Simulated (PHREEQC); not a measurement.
PHREEQC input (ion-association model, wateq4f.dat):

```
SOLUTION 1
  temp 25
  units mol/kgw
  pH 7 charge
  N(5) 0.032
  Cd 0.016
END
```

Output (species under 1e-12 mol/kgw left out):

```
Initial solution 1.

-----------------------------Solution composition------------------------------

	Elements           Molality       Moles

	Cd                1.600e-02   1.600e-02
	N(5)              3.200e-02   3.200e-02

----------------------------Description of solution----------------------------

                                       pH  =   6.069      Charge balance
                                       pe  =   4.000
                        Activity of water  =   0.999
                 Ionic strength (mol/kgw)  =   4.689e-02
                       Mass of water (kg)  =   1.000e+00
                 Total alkalinity (eq/kg)  =   1.594e-12
                       Temperature (°C)  =  25.00
                  Electrical balance (eq)  =   1.902e-10
 Percent error, 100*(Cat-|An|)/(Cat+|An|)  =   0.00
                               Iterations  =   4
                                  Total H  = 1.110124e+02
                                  Total O  = 5.560222e+01

----------------------------Distribution of species----------------------------

                                               Log       Log       Log    mole V
   Species          Molality    Activity  Molality  Activity     Gamma  cm³/mol

   H+              9.965e-07   8.534e-07    -6.002    -6.069    -0.067      0.00
   OH-             1.437e-08   1.172e-08    -7.843    -7.931    -0.088     (0)
   H2O             5.551e+01   9.992e-01     1.744    -0.000     0.000     18.07
Cd            1.600e-02
   Cd+2            1.544e-02   7.150e-03    -1.811    -2.146    -0.334     (0)
   CdNO3+          5.552e-04   4.580e-04    -3.256    -3.339    -0.084     (0)
   CdOH+           8.442e-07   6.963e-07    -6.074    -6.157    -0.084     (0)
   Cd2OH+3         1.379e-07   2.439e-08    -6.860    -7.613    -0.752     (0)
   Cd(OH)2         4.331e-11   4.378e-11   -10.363   -10.359     0.005     (0)
N(5)          3.200e-02
   NO3-            3.144e-02   2.550e-02    -1.502    -1.593    -0.091     (0)
   CdNO3+          5.552e-04   4.580e-04    -3.256    -3.339    -0.084     (0)

------------------------------Saturation indices-------------------------------

  Phase               SI** log IAP   log K(298 K,   1 atm)

  Cd(gamma)       -23.74    -10.15   13.59  Cd
  Cd(OH)2          -3.66      9.99   13.65  Cd(OH)2
  Cd(OH)2(a)       -3.74      9.99   13.73  Cd(OH)2
  CdMetal         -23.64    -10.15   13.49  Cd
  H2(g)           -20.14    -23.29   -3.15  H2
  H2O(g)           -1.51     -0.00    1.51  H2O
  Monteponite      -3.78      9.99   13.77  CdO
  O2(g)           -42.91    -45.81   -2.89  O2

**For a gas, SI = log10(fugacity). Fugacity = pressure * phi / 1 atm.
  For ideal gases, phi = 1.
```

Precipitation was switched off in this run. Rows of some solids may be left out of the saturation table. The pe isn't typed and stays at its default of 4, so the indices of metals, sulfur and redox gases mean little.
